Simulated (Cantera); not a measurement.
Source: NASA polynomial tables (part measured, part estimated), evaluated in Cantera. Values are per mole of reaction as written; species without (g) are pure solids or liquids, kept so even where they would boil at 1 bar.

Question: Between 300 and 1798 K, where is each reaction favourable under standard conditions?
- 2 CrN + O(g) ⇌ NO(g) + Cr₂N
- 3 NO(g) + 8 Cr ⇌ Cr₂O₃ + 3 Cr₂N

Answer: 
- 2 CrN + O(g) ⇌ NO(g) + Cr₂N: ΔG° is -61 kJ at 300 K and -101 kJ at 1798 K; it stays negative (K > 1). ΔH° is -53 kJ and ΔS° 27 J/K at 1798 K.
- 3 NO(g) + 8 Cr ⇌ Cr₂O₃ + 3 Cr₂N: ΔG° is -1622 kJ at 300 K and -873 kJ at 1798 K; it stays negative (K > 1). ΔH° is -1743 kJ and ΔS° -484 J/K at 1798 K.
